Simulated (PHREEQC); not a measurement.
PHREEQC input (ion-association model, wateq4f.dat):

```
SOLUTION_MASTER_SPECIES
  An  An-  0  An  62.0  # stands for a non-complexing anion
SOLUTION_SPECIES
  An- = An-
    -log_k 0
    -gamma 3.0 0
PHASES
  Fix_H+
    H+ = H+
    -log_k 0
SOLUTION 1
  temp 25
  units mmol/kgw
  pH 7 charge
  S(6) 0.0029
  Na 300.006
  Cl 0.152
  Cd 0.076
  An 300
END
SELECTED_OUTPUT 1
  -reset false
  -pH true
  -pe true
  -ionic_strength true
  -water true
  -totals Cd Cl Na S S(-2) S(6)
  -molalities Hfo_wOH Hfo_wOH2+ Hfo_wO- Hfo_sOH Hfo_sOH2+ Hfo_sO- Hfo_wSO4- Hfo_wOHSO4-2 Hfo_sOCd+ Hfo_wOCd+
  -saturation_indices Cd(OH)2 CdOHCl Halite Mirabilite
USER_PUNCH 1
  -headings sigma psi
  10 PUNCH EDL("sigma", "Hfo"), EDL("psi", "Hfo")
PRINT
  -reset false
USE solution 1
SURFACE 1
  Hfo_wOH 0.000168539 600 0.075
  Hfo_sOH 4.21348e-06
EQUILIBRIUM_PHASES 1
  Fix_H+ -3 HAn 10
    -force_equality true
  O2(g) -0.68 10
END
# ... the last block is repeated for the other 12 points of pH, with NaOH or the acid as the point needs
```

Selected output (columns that matter, 12 of 13 rows; pH added in front):

```
pH	mu	Cd	Na	S	m_Hfo_wOH	m_Hfo_wOH2+	m_Hfo_wO-	m_Hfo_sOH	si_Cd(OH)2	si_CdOHCl	si_Halite	si_Mirabilite	sigma	psi
3	0.3016	7.6e-05	0.30001	1.1586e-06	1.0815e-06	0.00016572	1.6168e-10	2.7319e-08	-12.319	-9.1701	-6.2311	-6.9445	0.36054	0.1245
3.67	0.30059	7.6e-05	0.30001	1.1874e-06	4.7465e-06	0.00016208	3.1844e-09	1.1987e-07	-10.978	-8.4998	-6.2309	-6.9246	0.35244	0.12344
4.33	0.30037	7.5994e-05	0.30001	1.3585e-06	1.7147e-05	0.00014981	4.496e-08	4.3204e-07	-9.6583	-7.8398	-6.2308	-6.8641	0.32532	0.11942
5	0.30031	7.5898e-05	0.30001	1.8224e-06	4.4321e-05	0.00012277	3.6654e-07	1.0887e-06	-8.3188	-7.1703	-6.2308	-6.7361	0.26587	0.10929
5.67	0.30028	7.4824e-05	0.30001	2.4408e-06	7.8222e-05	8.8243e-05	1.5884e-06	1.4262e-06	-6.985	-6.5065	-6.2308	-6.6091	0.19011	0.092736
6.33	0.30025	7.2145e-05	0.30001	2.7835e-06	0.00010568	5.798e-05	4.4128e-06	4.4421e-07	-5.6808	-5.8623	-6.2307	-6.552	0.12317	0.072213
7.67	0.3002	4.7398e-05	0.30004	2.8953e-06	0.00010984	1.2954e-05	2.1338e-05	7.8881e-09	-3.1839	-4.7051	-6.2304	-6.5346	0.043333	0.03244
8.33	0.30018	2.1865e-05	0.3001	2.8986e-06	7.2412e-05	2.7656e-06	4.3434e-05	2.5451e-09	-2.2024	-4.3833	-6.23	-6.5338	0.028866	0.022362
9	0.30018	6.9118e-06	0.30015	2.8997e-06	3.8735e-05	5.3381e-07	6.4392e-05	1.048e-09	-1.3742	-4.2249	-6.2298	-6.5334	0.01121	0.0089162
9.67	0.30023	1.8649e-06	0.30023	2.9e-06	1.9587e-05	1.1137e-07	7.8916e-05	4.9174e-10	-0.6611	-4.1818	-6.2297	-6.5332	-0.010017	-0.0079749
10.33	0.30048	9.8189e-07	0.30048	2.9e-06	8.7165e-06	1.9558e-08	8.8996e-05	2.161e-10	0.0998	-4.0809	-6.2293	-6.5327	-0.029935	-0.023129
11	0.30164	2.4662e-06	0.30165	2.9e-06	3.2488e-06	2.5196e-09	9.5965e-05	8.2267e-11	0.9806	-3.8703	-6.228	-6.5307	-0.048099	-0.035471
```

Along this series the solution becomes supersaturated in solids that the run did not let form, among them Cd(OH)2. The oxide is taken as insoluble; below pH 4 it would dissolve.
